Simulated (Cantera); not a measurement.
A Cantera script and its output.

```python
import numpy as np
import cantera as ct

gas = ct.Solution("gri30.yaml")
gas.TPX = 1725, 500000, {'CH4': 1, 'H2O': 0.52, 'H2': 1.1}
reactor = ct.IdealGasConstPressureReactor(gas, energy="off", clone=False)
net = ct.ReactorNet([reactor])
net.rtol, net.atol = 1e-08, 1e-18
show = ['CH4', 'H2O', 'H2', 'CH2CO', 'H2O2', 'C2H2']
times = np.geomspace(3e-06, 30, 12)

steps = ct.SolutionArray(gas, extra=["t"])
rows = []
print(f"{'t/s':>10s}{'T/K':>9s}{'P/Pa':>11s}" + "".join(f"{s:>11s}" for s in show))
for t in times:
    while net.time < t:
        t_next = net.step()
        steps.append(gas.state, t=t_next)
    rows.append([np.interp(t, steps.t, y) for y in (steps.T, steps.P, *steps(*show).X.T)])
    print(f"{t:10.3e}{rows[-1][0]:9.1f}{rows[-1][1]:11.4g}" + "".join(f"{x:11.3e}" for x in rows[-1][2:]))
rate = np.gradient(steps.T, steps.t)
print("integrator steps:", len(steps.t))
if steps.T.max() > steps.T[0] + 200:
    print(f"time of steepest temperature rise: {steps.t[rate.argmax()]:.4e} s")
gas.TPX = 1725, 500000, {'CH4': 1, 'H2O': 0.52, 'H2': 1.1}
gas.equilibrate("TP")
print(f"equilibrium (TP): T = {gas.T:.1f} K  " + "  ".join(f"{s} {gas[s].X[0]:.3e}" for s in show))
```

It prints:

```
       t/s      T/K       P/Pa        CH4        H2O         H2      CH2CO       H2O2       C2H2
 3.000e-06   1725.0      5e+05  3.814e-01  1.984e-01  4.199e-01  2.075e-15  9.498e-14  1.453e-09
 1.299e-05   1725.0      5e+05  3.805e-01  1.984e-01  4.203e-01  6.733e-12  5.050e-13  6.381e-07
 5.621e-05   1725.0      5e+05  3.771e-01  1.982e-01  4.223e-01  3.760e-09  8.081e-13  6.695e-05
 2.433e-04   1725.0      5e+05  3.627e-01  1.966e-01  4.325e-01  3.934e-07  8.630e-13  2.140e-03
 1.053e-03   1725.0      5e+05  3.096e-01  1.890e-01  4.737e-01  4.816e-06  7.960e-13  1.926e-02
 4.560e-03   1725.0      5e+05  1.950e-01  1.713e-01  5.641e-01  1.352e-05  6.687e-13  5.894e-02
 1.974e-02   1725.0      5e+05  9.868e-02  1.499e-01  6.443e-01  1.755e-05  5.644e-13  8.724e-02
 8.544e-02   1725.0      5e+05  8.318e-02  1.179e-01  6.773e-01  1.264e-05  3.468e-13  7.773e-02
 3.699e-01   1725.0      5e+05  7.402e-02  5.955e-02  7.242e-01  4.940e-06  8.274e-14  5.227e-02
 1.601e+00   1725.0      5e+05  6.227e-02  1.120e-02  7.653e-01  1.395e-06  2.775e-15  3.225e-02
 6.930e+00   1725.0      5e+05  5.882e-02  7.397e-05  7.752e-01  9.137e-07  1.196e-19  2.786e-02
 3.000e+01   1725.0      5e+05  5.880e-02  1.066e-05  7.753e-01  9.113e-07  2.486e-21  2.784e-02
integrator steps: 1403
equilibrium (TP): T = 1725.0 K  CH4 5.880e-02  H2O 1.089e-05  H2 7.753e-01  CH2CO 9.134e-07  H2O2 2.595e-21  C2H2 2.784e-02
```

Cantera simulation using GRI-Mech 3.0 (53 species, 325 reactions); the numbers are that mechanism's predictions, not measurements. GRI-Mech 3.0 stops at C3 and has no aromatics, soot or wall deposition, so with more carbon than oxygen in the feed, carbon stays in small species such as C2H2 where larger ones or solid carbon would form.
